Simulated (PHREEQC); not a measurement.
Part of a PHREEQC output (ion-association model, phreeqc.dat) (species under 1e-09 mol/kgw left out):

```
Initial solution 1.

-----------------------------Solution composition------------------------------

	Elements           Molality       Moles

	B                 1.100e-04   1.100e-04
	Cl                1.100e-02   1.100e-02
	Cu(2)             1.800e-01   1.800e-01
	S(6)              1.800e-01   1.800e-01

----------------------------Description of solution----------------------------

                                       pH  =   2.520      Charge balance
                                       pe  =   4.000
    Specific Conductance (µS/cm,  20°C)  = 13106
                        Density (g/cm³)  =   1.02665
                               Volume (L)  =   1.00242
                        Activity of water  =   0.995
                 Ionic strength (mol/kgw)  =   3.574e-01
                       Mass of water (kg)  =   1.000e+00
                 Total alkalinity (eq/kg)  =  -1.100e-02
                       Temperature (°C)  =  20.00
                  Electrical balance (eq)  =   1.510e-14
 Percent error, 100*(Cat-|An|)/(Cat+|An|)  =   0.00
                               Iterations  =   9
                                  Total H  = 1.110238e+02
                                  Total O  = 5.622655e+01

----------------------------Distribution of species----------------------------

                                               Log       Log       Log    mole V
   Species          Molality    Activity  Molality  Activity     Gamma  cm³/mol

   H+              3.887e-03   3.021e-03    -2.410    -2.520    -0.109      0.00
   H2O             5.551e+01   9.952e-01     1.744    -0.002     0.000     18.05
B             1.100e-04
   H3BO3           1.100e-04   1.194e-04    -3.959    -3.923     0.036     38.83
Cl            1.100e-02
   Cl-             1.045e-02   7.056e-03    -1.981    -2.151    -0.171     18.41
   CuCl+           5.465e-04   3.699e-04    -3.262    -3.432    -0.170      2.75
   CuCl2           1.222e-06   1.327e-06    -5.913    -5.877     0.036     24.79
Cu(2)         1.800e-01
   Cu+2            8.988e-02   2.499e-02    -1.046    -1.602    -0.556    -25.57
   CuSO4           8.957e-02   9.726e-02    -1.048    -1.012     0.036     12.42
   CuCl+           5.465e-04   3.699e-04    -3.262    -3.432    -0.170      2.75
   CuCl2           1.222e-06   1.327e-06    -5.913    -5.877     0.036     24.79
   CuOH+           1.216e-07   8.230e-08    -6.915    -7.085    -0.170     (0)
   Cu2(OH)2+2      6.203e-09   1.789e-09    -8.207    -8.747    -0.540     (0)
S(6)          1.800e-01
   CuSO4           8.957e-02   9.726e-02    -1.048    -1.012     0.036     12.42
   SO4-2           8.331e-02   1.975e-02    -1.079    -1.705    -0.625     15.84
   HSO4-           7.113e-03   5.213e-03    -2.148    -2.283    -0.135     40.39

------------------------------Saturation indices-------------------------------

  Phase               SI** log IAP   log K(293 K,   1 atm)

  H2(g)           -13.08    -16.17   -3.09  H2
  H2O(g)           -1.64     -0.00    1.63  H2O
  O2(g)           -58.84    -61.69   -2.85  O2

**For a gas, SI = log10(fugacity). Fugacity = pressure * phi / 1 atm.
  For ideal gases, phi = 1.
```

Task: What share of the Cl does its main species hold, and what mean charge does dissolved Cl carry?

Result: Cl- holds 95 % of the Cl; over all its species the charge per Cl is -0.90.

Precipitation was switched off in this run. Rows of some solids may be left out of the saturation table. The pe isn't typed and stays at its default of 4, so the indices of metals, sulfur and redox gases mean little.
